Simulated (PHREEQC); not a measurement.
A PHREEQC input (ion-association model, phreeqc.dat):

```
SOLUTION 1
  temp 25
  units mg/L
  pH 6.49
  pe 9
  Na 38.4
  K 32.2
  Ca 112
  Mg 11.9
  Cl 103
  S(6) 242 as SO4
  Alkalinity 78.6 as HCO3
  Br 13.3
  Sr 22.2
END
USE solution 1
EQUILIBRIUM_PHASES 1
  Cellestite 0 0
  Gypsum 0 0
  CO2(g) -2 10
END
```

It stops with these messages:

```
ERROR: Phase not found in database, Cellestite.
ERROR: Calculations terminating due to input errors.
```

The fault: the phase Celestite misspelt. The line should read `Celestite` where the input has `Cellestite`. With the mend the run ends at pH 6.87 and ionic strength 0.0136 mol/kgw.
